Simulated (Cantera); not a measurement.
Input: 1 mol Si, 4.3 mol HBr, held at 1225 °C and 10.0 mbar.

Method: chemical equilibrium by Gibbs-energy minimisation in Cantera with the NASA 1993 tables (ideal gas, pure condensed phases). Candidate condensed phases: Br2, Si; 19 gas species. The tables' values for SiBr3, SiBr are old estimates; treat these amounts as uncertain. Equilibrium is a limit: real reactors are often held back by kinetics, nucleation or transport.

Base state: HBr 0.489, H2 0.259, SiBr2 0.212, Br 0.0167, SiBr3 0.0111, SiBr4 0.0111, SiHBr3 0.000378, H 8.75e-5 (mole fractions); condensed: gas only.

Task: What changes in the equilibrium state with this change: temperature from 1225 °C to 950 °C?

Result: 
| species | before | after |
|---|---|---|
| H2 | 0.259 | 0.433 |
| HBr | 0.489 | 0.295 |
| SiBr4 | 0.0111 | 0.154 |
| Br | 0.0167 | 0.000489 |
| SiBr2 | 0.212 | 0.0970 |
| SiBr3 | 0.0111 | 0.0157 |
| SiBr | 2.77e-5 | 3.04e-7 |
| H | 8.75e-5 | 1.98e-6 |
The tables' values for SiBr3 are old estimates; treat these amounts as uncertain.
